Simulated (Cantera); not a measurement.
Predominance diagram of Fe at 1450 K against the partial pressures of O2 and H2O (log10, bar). Source: NASA polynomial tables (part measured, part estimated), evaluated in Cantera. Candidates: Fe(γ), FeO(s), Fe(OH)2(s), Fe(OH)3(s), Fe2O3(s), Fe3O4(s). Only these pure phases compete in this equilibrium. FeO: taken at fixed stoichiometry.

Question: Which phase is stable at these pairs, and which metal-bearing vapour leads over it? (-0.4, 1); (-19, -8.8); (1, -2.2); (-24.7, -8.8); (-4.7, 1); (-4.7, -0.6); (-13.3, -10.4)

Answer: 
```
log p(O2)  log p(H2O)     phase  chief vapour  log p (bar)
---------  ----------  --------  ------------  -----------
-0.4                1  Fe2O3(s)       Fe(OH)2         -5.6
-19              -8.8     Fe(γ)            Fe         -7.3
1                -2.2  Fe2O3(s)       Fe(OH)2         -9.2
-24.7            -8.8     Fe(γ)            Fe         -7.3
-4.7                1  Fe3O4(s)       Fe(OH)2         -4.7
-4.7             -0.6  Fe3O4(s)       Fe(OH)2         -6.3
-13.3           -10.4     Fe(γ)            Fe         -7.3
```
